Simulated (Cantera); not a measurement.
# TEOS + H2O + O2 (silicon oxide and oxynitride deposition)

Feed: 1 mol TEOS, 9.1 mol H2O, 0.89 mol O2.

Cantera equilibrium calculation (NASA polynomials, part measured and part estimated; ideal gas, pure solids and liquids). Candidate condensed phases: C, C6H6, C7H8, C8H18, H2O, Si, SiC, SiO2; 123 gas species. The feed counts by its element totals alone. The tables hold silica as quartz up to 1696 K and as liquid above; real silica turns to tridymite and cristobalite and melts near 1996 K. Rates play no part.

### Question
Map the stable condensed phases over T = 350, 400, 450, 500, 550, 600, 650, 700, 750, 800, 850, 900 °C and P in Pa = 5, 13, 36, 98, 260, 710, 1900, 5100, 14000, 37000, 100000.

### Answer
```
T in °C \ P in Pa
              5     13     36     98    260    710   1900   5100  14000  37000 100000
    900       A      A      A      A      A      A      A      A      A      A      A
    850       A      A      A      A      A      A      A      A      A      A      A
    800       A      A      A      A      A      A      A      A      A      A      A
    750       A      A      A      A      A      A      A      A      A      A      A
    700       A      A      A      A      A      A      A      A      A      A      A
    650       A      A      A      A      A      A      A      A      A      A      A
    600       A      A      A      A      A      A      A      A      A      B      B
    550       A      A      A      A      A      A      A      A      B      B      B
    500       A      A      A      A      A      A      B      B      B      B      B
    450       A      A      A      A      A      B      B      B      B      B      B
    400       A      A      A      B      B      B      B      B      B      B      B
    350       B      B      B      B      B      B      B      B      B      B      B
```
A: SiO2; B: C + SiO2.
